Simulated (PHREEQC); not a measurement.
Synthetic water in mmol/kgw, 25 °C, pH 7.82, pe 9.9:

| constituent | mmol/kgw |
|---|---|
| Na | 11.6 |
| K | 1.02 |
| Ca | 1.64 |
| Mg | 2.58 |
| Cl | 12 |
| S(6) | 3.23 |
| Alkalinity (meq/kgw) | 2.67 |
| Si | 0.428 |

Valence states are taken as typed.

All values are PHREEQC results (ion-association model, phreeqc.dat), not measurements.

### Question
Give the saturation index SI = log(IAP/K) of Gypsum (CaSO4:2H2O), Chalcedony (SiO2), before anything precipitates. Which could form?

### Answer
Gypsum -1.38; Chalcedony +0.18. Supersaturated: Chalcedony. (pH 7.82.)
